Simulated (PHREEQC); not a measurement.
PHREEQC input (ion-association model, phreeqc.dat):

```
SOLUTION 1
  temp 25
  units mol/kgw
  pH 7 charge
  Br 0.0021
  Na 0.0021
  Cl 0.1864
  Ba 0.0032
  Li 0.18
END
```

Output (species under 1e-10 mol/kgw left out):

```
Initial solution 1.

-----------------------------Solution composition------------------------------

	Elements           Molality       Moles

	Ba                3.200e-03   3.200e-03
	Br                2.100e-03   2.100e-03
	Cl                1.864e-01   1.864e-01
	Li                1.800e-01   1.800e-01
	Na                2.100e-03   2.100e-03

----------------------------Description of solution----------------------------

                                       pH  =   6.973      Charge balance
                                       pe  =   4.000
    Specific Conductance (µS/cm,  25°C)  = 17222
                        Density (g/cm³)  =   1.00227
                               Volume (L)  =   1.00623
                        Activity of water  =   0.994
                 Ionic strength (mol/kgw)  =   1.917e-01
                       Mass of water (kg)  =   1.000e+00
                 Total alkalinity (eq/kg)  =  -2.815e-17
                       Temperature (°C)  =  25.00
                  Electrical balance (eq)  =  -1.302e-12
 Percent error, 100*(Cat-|An|)/(Cat+|An|)  =  -0.00
                               Iterations  =   4
                                  Total H  = 1.110124e+02
                                  Total O  = 5.550622e+01

----------------------------Distribution of species----------------------------

                                               Log       Log       Log    mole V
   Species          Molality    Activity  Molality  Activity     Gamma  cm³/mol

   H+              1.333e-07   1.065e-07    -6.875    -6.973    -0.097      0.00
   OH-             1.329e-07   9.440e-08    -6.876    -7.025    -0.149     -3.52
   H2O             5.551e+01   9.936e-01     1.744    -0.003     0.000     18.07
Ba            3.200e-03
   Ba+2            3.200e-03   9.278e-04    -2.495    -3.033    -0.538    -11.74
   BaOH+           3.955e-10   2.932e-10    -9.403    -9.533    -0.130     (0)
Br            2.100e-03
   Br-             2.100e-03   1.466e-03    -2.678    -2.834    -0.156     24.92
Cl            1.864e-01
   Cl-             1.864e-01   1.340e-01    -0.730    -0.873    -0.143     18.45
Li            1.800e-01
   Li+             1.800e-01   1.366e-01    -0.745    -0.865    -0.120     -1.04
Na            2.100e-03
   Na+             2.100e-03   1.575e-03    -2.678    -2.803    -0.125     -0.94

------------------------------Saturation indices-------------------------------

  Phase               SI** log IAP   log K(298 K,   1 atm)

  H2(g)           -21.99    -25.10   -3.10  H2
  H2O(g)           -1.51     -0.00    1.50  H2O
  Halite           -5.25     -3.68    1.57  NaCl
  O2(g)           -39.30    -42.20   -2.89  O2

**For a gas, SI = log10(fugacity). Fugacity = pressure * phi / 1 atm.
  For ideal gases, phi = 1.
```

No solid was allowed to form. Species that the database lacks are ignored. Rows of some solids may be left out of the saturation table. The pe isn't typed and stays at its default of 4, so the indices of metals, sulfur and redox gases mean little.
